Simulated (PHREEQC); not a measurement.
PHREEQC input (ion-association model, phreeqc.dat):

```
SOLUTION 1
  temp 60
  units mol/kgw
  pH 7 charge
  S(6) 0.018552
  Mn(2) 0.0089
  Cl 0.000104
  Cu(2) 5.2e-05
  Na 0.0192
END
```

Output (species under 1e-10 mol/kgw left out):

```
Initial solution 1.

-----------------------------Solution composition------------------------------

	Elements           Molality       Moles

	Cl                1.040e-04   1.040e-04
	Cu(2)             5.200e-05   5.200e-05
	Mn(2)             8.900e-03   8.900e-03
	Na                1.920e-02   1.920e-02
	S(6)              1.855e-02   1.855e-02

----------------------------Description of solution----------------------------

                                       pH  =   4.444      Charge balance
                                       pe  =   4.000
    Specific Conductance (µS/cm,  60°C)  = 5411
                        Density (g/cm³)  =   0.98566
                               Volume (L)  =   1.01730
                        Activity of water  =   0.999
                 Ionic strength (mol/kgw)  =   4.612e-02
                       Mass of water (kg)  =   1.000e+00
                 Total alkalinity (eq/kg)  =  -1.040e-04
                       Temperature (°C)  =  60.00
                  Electrical balance (eq)  =  -1.045e-13
 Percent error, 100*(Cat-|An|)/(Cat+|An|)  =  -0.00
                               Iterations  =   8
                                  Total H  = 1.110125e+02
                                  Total O  = 5.558042e+01

----------------------------Distribution of species----------------------------

                                               Log       Log       Log    mole V
   Species          Molality    Activity  Molality  Activity     Gamma  cm³/mol

   H+              4.243e-05   3.602e-05    -4.372    -4.444    -0.071      0.00
   OH-             3.324e-09   2.679e-09    -8.478    -8.572    -0.094     -3.66
   H2O             5.551e+01   9.993e-01     1.744    -0.000     0.000     18.32
Cl            1.040e-04
   Cl-             1.031e-04   8.336e-05    -3.987    -4.079    -0.092     18.29
   MnCl+           9.049e-07   7.419e-07    -6.043    -6.130    -0.086      1.22
   CuCl+           1.825e-08   1.480e-08    -7.739    -7.830    -0.091     -5.12
Cu(2)         5.200e-05
   Cu+2            3.026e-05   1.423e-05    -4.519    -4.847    -0.328    -26.80
   CuSO4           2.172e-05   2.195e-05    -4.663    -4.659     0.005     15.99
   CuCl+           1.825e-08   1.480e-08    -7.739    -7.830    -0.091     -5.12
   CuOH+           4.868e-09   3.947e-09    -8.313    -8.404    -0.091     (0)
   Cu2(OH)2+2      3.468e-10   1.528e-10    -9.460    -9.816    -0.356     (0)
   Cu(OH)2         2.264e-10   2.288e-10    -9.645    -9.641     0.005     (0)
Mn(2)         8.900e-03
   Mn+2            4.646e-03   2.185e-03    -2.333    -2.661    -0.328    -18.96
   MnSO4           4.253e-03   4.299e-03    -2.371    -2.367     0.005     12.23
   MnCl+           9.049e-07   7.419e-07    -6.043    -6.130    -0.086      1.22
   MnOH+           2.442e-08   2.002e-08    -7.612    -7.699    -0.086     (0)
Na            1.920e-02
   Na+             1.851e-02   1.516e-02    -1.732    -1.819    -0.087     -0.03
   NaSO4-          6.852e-04   5.641e-04    -3.164    -3.249    -0.084     13.24
S(6)          1.855e-02
   SO4-2           1.353e-02   6.088e-03    -1.869    -2.216    -0.347     16.96
   MnSO4           4.253e-03   4.299e-03    -2.371    -2.367     0.005     12.23
   NaSO4-          6.852e-04   5.641e-04    -3.164    -3.249    -0.084     13.24
   HSO4-           6.160e-05   5.019e-05    -4.210    -4.299    -0.089     41.61
   CuSO4           2.172e-05   2.195e-05    -4.663    -4.659     0.005     15.99

------------------------------Saturation indices-------------------------------

  Phase               SI** log IAP   log K(333 K,   1 atm)

  H2(g)           -17.03    -20.17   -3.14  H2
  H2O(g)           -0.71     -0.00    0.71  H2O
  Halite           -7.49     -5.90    1.60  NaCl
  Hausmannite     -17.72     35.56   53.28  Mn3O4
  Manganite       -10.67     14.67   25.34  MnOOH
  O2(g)           -38.86    -41.93   -3.06  O2
  Pyrochroite      -8.97      6.23   15.20  Mn(OH)2
  Pyrolusite      -13.25     23.11   36.37  MnO2:H2O

**For a gas, SI = log10(fugacity). Fugacity = pressure * phi / 1 atm.
  For ideal gases, phi = 1.
```

No solid was allowed to form. At this temperature some constants are extrapolated from 25 °C, and those without enthalpy data are left unchanged. Rows of some solids may be left out of the saturation table. The pe isn't typed and stays at its default of 4, so the indices of metals, sulfur and redox gases mean little. Solids whose constants lack an enthalpy keep their 25 °C log K in the table.
